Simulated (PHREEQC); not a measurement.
Synthetic water in mmol/kgw, 20 °C, pH 6.75, pe 12:

```json
[
 {"constituent": "Na", "mmol/kgw": "3.83"},
 {"constituent": "K", "mmol/kgw": "0.628"},
 {"constituent": "Ca", "mmol/kgw": "2.99"},
 {"constituent": "Mg", "mmol/kgw": "5.25"},
 {"constituent": "Cl", "mmol/kgw": "11.1"},
 {"constituent": "S(6)", "mmol/kgw": "1.35"},
 {"constituent": "Alkalinity (meq/kgw)", "mmol/kgw": "7.64"},
 {"constituent": "Pb", "mmol/kgw": "0.00329"},
 {"constituent": "Si", "mmol/kgw": "0.00653"},
 {"constituent": "F", "mmol/kgw": "0.3"},
 {"constituent": "Ba", "mmol/kgw": "0.00331"}
]
```

Na is adjusted to close the charge balance.
Valence states are taken as typed.

The numbers come from PHREEQC with the ion-association model, wateq4f.dat.

This is a speciation only: nothing precipitates in the calculation.

Question: Estimate the ionic strength.

Answer: ionic strength 0.0289 mol/kgw.

Question: In which forms is Ca present?

Answer: Ca+2 91 %, CaSO4 4.7 %, CaHCO3+ 4.2 % of the Ca.

Examples of supersaturated solids here: Fluorite, Barite. Others may be too. Complexes and solids missing from the database can't appear. SiF6-2 is the database's only silicon fluoride.
